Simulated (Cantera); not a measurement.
An adiabatic, constant-volume homogeneous reactor starts with 3.67 % C2H4, 15.5 % O2, 80.8 % N2, equivalence ratio 0.71, at 1723 K and 0.415 atm.

Computed with Cantera and GRI-Mech 3.0 (53 species, 325 reactions). GRI-Mech 3.0 was tuned for natural gas; its chemistry of ethylene as a main component is partial and can be far from experiment.

Problem. Predict: time of steepest temperature rise; temperature at 1.00 s; equilibrium temperature; x(O2) at 1.00 s; x(NO2) at 1.00 s; x(CO) at 1.00 s.

Solution. 
* **time of steepest temperature rise**: 46.7 µs
* **temperature at 1.00 s**: 2731 K
* **equilibrium temperature**: 2731 K
* **x(O2) at 1.00 s**: 0.0449 (gas-phase equilibrium 0.0449)
* **x(NO2) at 1.00 s**: 4.19e-6 (gas-phase equilibrium 4.19e-6)
* **x(CO) at 1.00 s**: 0.0280 (gas-phase equilibrium 0.0280)
